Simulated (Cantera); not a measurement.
Predominance diagram of Mg at 702 °C against the partial pressures of O₂ and Cl₂ (log10, bar). Cantera with NASA thermochemical tables; ideal gases at 1 bar, condensed phases pure. Candidates: Mg(l), MgCl₂(s), MgO(s). Only these pure phases compete in this equilibrium. Not in the tables: oxide halides.

```
log p(Cl₂) \ log p(O₂)
        columns: -36, -33.8, -31.6, -29.5, -27.3, -25.1, -22.9, -20.8, -18.6, -16.4, -14.2, -12.1, -9.9, -7.7, -5.5, -3.4, -1.2, 1
      0  A A A A A A A A A A A A A A A A A B
   -0.9  A A A A A A A A A A A A A A A A B B
   -1.7  A A A A A A A A A A A A A A A B B B
   -2.6  A A A A A A A A A A A A A A B B B B
   -3.4  A A A A A A A A A A A A A B B B B B
   -4.3  A A A A A A A A A A A A A B B B B B
   -5.1  A A A A A A A A A A A A B B B B B B
     -6  A A A A A A A A A A A B B B B B B B
   -6.9  A A A A A A A A A A B B B B B B B B
   -7.7  A A A A A A A A A B B B B B B B B B
   -8.6  A A A A A A A A A B B B B B B B B B
   -9.4  A A A A A A A A B B B B B B B B B B
  -10.3  A A A A A A A B B B B B B B B B B B
  -11.1  A A A A A A B B B B B B B B B B B B
    -12  A A A A A A B B B B B B B B B B B B
```

A: MgCl₂(s); B: MgO(s).
